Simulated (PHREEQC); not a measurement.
Part of a PHREEQC output (ion-association model, wateq4f.dat) (species under 1e-09 mol/kgw left out):

```
Initial solution 1.

-----------------------------Solution composition------------------------------

	Elements           Molality       Moles

	Cl                7.300e-03   7.300e-03
	K                 3.400e-04   3.400e-04
	Ni                8.000e-05   8.000e-05

----------------------------Description of solution----------------------------

                                       pH  =   2.202      Charge balance
                                       pe  =   4.000
                        Activity of water  =   1.000
                 Ionic strength (mol/kgw)  =   7.378e-03
                       Mass of water (kg)  =   1.000e+00
                 Total alkalinity (eq/kg)  =  -6.800e-03
                       Temperature (°C)  =  25.00
                  Electrical balance (eq)  =   6.718e-15
 Percent error, 100*(Cat-|An|)/(Cat+|An|)  =   0.00
                               Iterations  =  10
                                  Total H  = 1.110192e+02
                                  Total O  = 5.550622e+01

----------------------------Distribution of species----------------------------

                                               Log       Log       Log    mole V
   Species          Molality    Activity  Molality  Activity     Gamma  cm³/mol

   H+              6.800e-03   6.274e-03    -2.167    -2.202    -0.035      0.00
   H2O             5.551e+01   9.998e-01     1.744    -0.000     0.000     18.07
Cl            7.300e-03
   Cl-             7.299e-03   6.660e-03    -2.137    -2.177    -0.040     (0)
   NiCl+           1.008e-06   9.207e-07    -5.997    -6.036    -0.039     (0)
   NiCl2           2.223e-08   2.226e-08    -7.653    -7.652     0.001     (0)
K             3.400e-04
   K+              3.400e-04   3.103e-04    -3.469    -3.508    -0.040     (0)
Ni            8.000e-05
   Ni+2            7.897e-05   5.503e-05    -4.103    -4.259    -0.157     (0)
   NiCl+           1.008e-06   9.207e-07    -5.997    -6.036    -0.039     (0)
   NiCl2           2.223e-08   2.226e-08    -7.653    -7.652     0.001     (0)

------------------------------Saturation indices-------------------------------

  Phase               SI** log IAP   log K(298 K,   1 atm)

  Bunsenite       -12.30      0.15   12.45  NiO
  H2(g)           -12.40    -15.55   -3.15  H2
  H2O(g)           -1.51     -0.00    1.51  H2O
  Ni(OH)2         -10.65      0.15   10.80  Ni(OH)2
  O2(g)           -58.38    -61.27   -2.89  O2

**For a gas, SI = log10(fugacity). Fugacity = pressure * phi / 1 atm.
  For ideal gases, phi = 1.
```

**Question.** What share of the Ni does its main species hold, and what mean charge does dissolved Ni carry?

**Answer.** Ni+2 holds 99 % of the Ni; over all its species the charge per Ni is 1.99.

No solid was allowed to form. Species that the database lacks are ignored. Rows of some solids may be left out of the saturation table. The pe isn't typed and stays at its default of 4, so the indices of metals, sulfur and redox gases mean little.
